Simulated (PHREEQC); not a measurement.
Part of a PHREEQC output (ion-association model, phreeqc.dat) (species under 1e-09 mol/kgw left out):

```
Initial solution 1.

-----------------------------Solution composition------------------------------

	Elements           Molality       Moles

	Cl                1.600e-01   1.600e-01
	K                 8.600e-02   8.600e-02
	S(6)              4.300e-02   4.300e-02
	Si                1.200e-06   1.200e-06

----------------------------Description of solution----------------------------

                                       pH  =   0.996      Charge balance
                                       pe  =   4.000
    Specific Conductance (µS/cm,  25°C)  = 51314
                        Density (g/cm³)  =   1.00505
                               Volume (L)  =   1.00824
                        Activity of water  =   0.993
                 Ionic strength (mol/kgw)  =   2.206e-01
                       Mass of water (kg)  =   1.000e+00
                 Total alkalinity (eq/kg)  =  -1.600e-01
                       Temperature (°C)  =  25.00
                  Electrical balance (eq)  =  -1.418e-11
 Percent error, 100*(Cat-|An|)/(Cat+|An|)  =  -0.00
                               Iterations  =   8
                                  Total H  = 1.111724e+02
                                  Total O  = 5.567822e+01

----------------------------Distribution of species----------------------------

                                               Log       Log       Log    mole V
   Species          Molality    Activity  Molality  Activity     Gamma  cm³/mol

   H+              1.272e-01   1.010e-01    -0.896    -0.996    -0.100      0.00
   H2O             5.551e+01   9.929e-01     1.744    -0.003     0.000     18.07
Cl            1.600e-01
   Cl-             1.600e-01   1.133e-01    -0.796    -0.946    -0.150     18.48
K             8.600e-02
   K+              8.460e-02   5.958e-02    -1.073    -1.225    -0.152      9.36
   KSO4-           1.403e-03   1.039e-03    -2.853    -2.984    -0.131     34.52
S(6)          4.300e-02
   HSO4-           3.280e-02   2.436e-02    -1.484    -1.613    -0.129     40.67
   SO4-2           8.798e-03   2.481e-03    -2.056    -2.605    -0.550     16.17
   KSO4-           1.403e-03   1.039e-03    -2.853    -2.984    -0.131     34.52
Si            1.200e-06
   H4SiO4          1.200e-06   1.263e-06    -5.921    -5.899     0.022     52.08

------------------------------Saturation indices-------------------------------

  Phase               SI** log IAP   log K(298 K,   1 atm)

  Chalcedony       -2.34     -5.89   -3.55  SiO2
  H2(g)           -10.04    -13.14   -3.10  H2
  H2O(g)           -1.51     -0.00    1.50  H2O
  O2(g)           -63.21    -66.10   -2.89  O2
  Quartz           -1.91     -5.89   -3.98  SiO2
  SiO2(a)          -3.18     -5.89   -2.71  SiO2
  Sylvite          -3.07     -2.17    0.90  KCl

**For a gas, SI = log10(fugacity). Fugacity = pressure * phi / 1 atm.
  For ideal gases, phi = 1.
```

Q: What share of the K does its main species hold, and what mean charge does dissolved K carry?

A: K+ holds 98 % of the K; over all its species the charge per K is 0.97.

Precipitation was switched off in this run. Complexes and solids missing from the database can't appear. Rows of some solids may be left out of the saturation table. The pe isn't typed and stays at its default of 4, so the indices of metals, sulfur and redox gases mean little.
